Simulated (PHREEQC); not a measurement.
Make-up at 25 °C: 114 mmol/kgw H2SO4, 1.5 mmol/kgw Fe(NO3)3 and 0.0036 mmol/kgw CO2. Closed to the air; pH follows from the charge balance.

All values are PHREEQC results (ion-association model, phreeqc.dat), not measurements.

Question: Give the saturation index SI = log(IAP/K) of Hematite (Fe2O3), Goethite (FeOOH), before anything precipitates. Which could form?

Answer: Hematite -0.39; Goethite -1.20. All of them are undersaturated. (pH 0.96.)
